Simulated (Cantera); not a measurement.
Source: NASA polynomial tables (part measured, part estimated), evaluated in Cantera. Values are per mole of reaction as written; species without (g) are pure solids or liquids, kept so even where they would boil at 1 bar. VO: taken at fixed stoichiometry.

H2O(g) + V = VO + 2 H(g), with ΔH° = 246.1 kJ and ΔS° = 50.9 J/K at 300 K.

Question: How far is the shortcut ΔG° ≈ ΔH°(300 K) − T·ΔS°(300 K) from the full temperature-dependent value at 1925, 1975, 2025, 2075, 2125, 2175, 2225, 2275, 2325 K?

Answer: 
```csv
T (K),shortcut (kJ),full (kJ),difference (kJ),difference in log10 K,condensed phases
1925,148.1,88.6,59.4,-1.61,"V(s), VO(s)"
1975,145.5,83.3,62.2,-1.65,"V(s), VO(s)"
2025,143.0,77.9,65.1,-1.68,"V(s), VO(s)"
2075,140.4,72.2,68.2,-1.72,"V(s), VO(l)"
2125,137.9,65.5,72.4,-1.78,"V(s), VO(l)"
2175,135.3,58.7,76.6,-1.84,"V(s), VO(l)"
2225,132.8,52.3,80.5,-1.89,"V(l), VO(l)"
2275,130.3,46.1,84.2,-1.93,"V(l), VO(l)"
2325,127.7,39.8,87.9,-1.97,"V(l), VO(l)"
```
The shortcut ignores heat capacities and the phase changes listed.
